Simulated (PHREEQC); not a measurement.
Predominance of Ca at 25 °C: total Ca 2e-05 mol/kgw, in an inert sodium salt; pH is set by adding NaOH or an inert acid, and the ionic strength runs from 0.10 to 0.52 mol/kgw over the map. No CO2 enters from the air. The second axis is log10 of total P in mol/kgw; Ca is present as Ca, under 0.21 atm of O2. Only these solids could form: Portlandite, Hydroxyapatite.  Each point names the form that holds most of the Ca.

Equilibrium calculation in PHREEQC: ion-association model, wateq4f.dat.

```
log total P | pH from 2 to 12 in steps of 0.62
  -1.2 | aaaaaaaaccbbbbbdb
  -1.7 | aaaaaaaaaabbbbbbb
  -2.2 | aaaaaaaaaabbbbbbb
  -2.7 | aaaaaaaaaaabbbbbb
  -3.2 | aaaaaaaaaaabbbbbb
  -3.7 | aaaaaaaaaaaabbbbb
  -4.2 | aaaaaaaaaaaabbbbb
  -4.7 | aaaaaaaaaaaaabbbb
  -5.2 | aaaaaaaaaaaaaaabb
  -5.7 | aaaaaaaaaaaaaaaaa
  -6.2 | aaaaaaaaaaaaaaaaa
  -6.7 | aaaaaaaaaaaaaaaaa
  -7.2 | aaaaaaaaaaaaaaaaa
```

Key: a = Ca+2, b = Hydroxyapatite (solid), c = CaHPO4 (aq), d = CaPO4-.

Phases and species missing from the database can't appear, and slow reactions may keep a real system off this map. H3PO4, which wateq4f.dat lacks, is added to it with the constant of phreeqc.dat.
